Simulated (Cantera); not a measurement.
Input: 1 mol SiF4, a varied amount of O3, held at 0.133 bar.

Method: chemical equilibrium by Gibbs-energy minimisation in Cantera with the NASA 1993 tables (ideal gas, pure condensed phases). Candidate condensed phases: Si, SiO2; 17 gas species. The tables' values for SiF2, SiF3 are old estimates. The tables hold silica as quartz up to 1696 K and as liquid above; real silica turns to tridymite and cristobalite and melts near 1996 K. Rates play no part.

Stable condensed phases, one row left out:

```
T in °C \ n(O3) in mol
         0.31  1.4  2.4  3.5  4.6  5.6  6.7
   1700     A    A    A    B    B    B    B
   1625     A    A    A    A    B    B    B
   1475     A    A    A    A    A    A    A
   1400     A    A    A    A    A    A    A
   1325     A    A    A    A    A    A    A
   1250     A    A    A    A    A    A    A
   1175     A    A    A    A    A    A    A
   1100     A    A    A    A    A    A    A
   1025     A    A    A    A    A    A    A
    950     A    A    A    A    A    A    A
    875     A    A    A    A    A    A    A
```

A: gas only; B: SiO2.

Task: Give the row for 1550 °C.

Result: 0.31: gas only; 1.4: gas only; 2.4: gas only; 3.5: gas only; 4.6: gas only; 5.6: gas only; 6.7: gas only.
